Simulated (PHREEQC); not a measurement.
Model water analysis in mg/L, 25 °C, pH 5.87, pe 8.8:

| constituent | mg/L |
|---|---|
| Na | 0.0134 |
| K | 0.00732 |
| Ca | 0.0249 |
| Mg | 0.000148 |
| Cl | 0.00389 |
| S(6) as SO4 | 0.0433 |
| Alkalinity as HCO3 | 0.0616 |
| Br | 5.47e-05 |
| Sr | 6.53e-05 |
| Si as SiO2 | 0.00039 |

Valence states are taken as typed.

Model: ion-association model, phreeqc.dat, run in PHREEQC.

Problem. Give the saturation index SI = log(IAP/K) of SiO2(a) (SiO2), Quartz (SiO2), Chalcedony (SiO2), before anything precipitates. Which could form?

Solution. SiO2(a) -5.48; Quartz -4.21; Chalcedony -4.64. All of them are undersaturated. (pH 5.87.)
